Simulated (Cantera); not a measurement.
## Ti(NMe₂)₄ + NH₃ + H₂ + N₂ (titanium nitride, carbide and oxide coatings)

A closed system holds: 1 mol Ti(NMe₂)₄, 35 mol NH₃, 430 mol H₂, 45 mol N₂, held at 1650 K and 1.00 bar.

Equilibrium computed with Cantera from the NASA thermochemical tables; the gas is ideal and each condensed phase is pure. Candidate condensed phases: C, C₆H₆, C₇H₈, C₈H₁₈, Ti, TiC, TiN; 93 gas species. The feed counts by its element totals alone. TiN: taken at fixed stoichiometry. Rates play no part.

```yaml
x(H₂): 0.884
x(N₂): 0.114
x(CH₄): 0.00104
x(HCN): 0.000878
x(H): 8.54e-5
x(C₂H₂ (acetylene)): 4.03e-5
x(HNC): 2.31e-5
x(NH₃): 1.15e-5
x(C₂H₄): 2.59e-6
n(C(graphite)): 6.87 mol
n(TiN(s)): 1.00 mol
gas_amount: 557.9 mol
log10 activity of Ti(β) (absent): -5.29
```
